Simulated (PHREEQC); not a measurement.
Consider water at 25 °C with 0.064 mol/kgw HF, 0.0054 mol/kgw H2SiF6 and 0.17 mol/kgw HBF4. Closed to the air; pH follows from the charge balance.

The numbers come from PHREEQC with the ion-association model, phreeqc.dat.

Task: Give the saturation index SI = log(IAP/K) of Quartz (SiO2), Chalcedony (SiO2), SiO2(a) (SiO2), before anything precipitates. Which could form?

Result: Quartz -4.57; Chalcedony -5.00; SiO2(a) -5.84. All of them are undersaturated. (pH 0.84.)

SiF6-2 is the database's only silicon fluoride. Real BF4- forms and hydrolyses slowly; the run takes it at equilibrium.
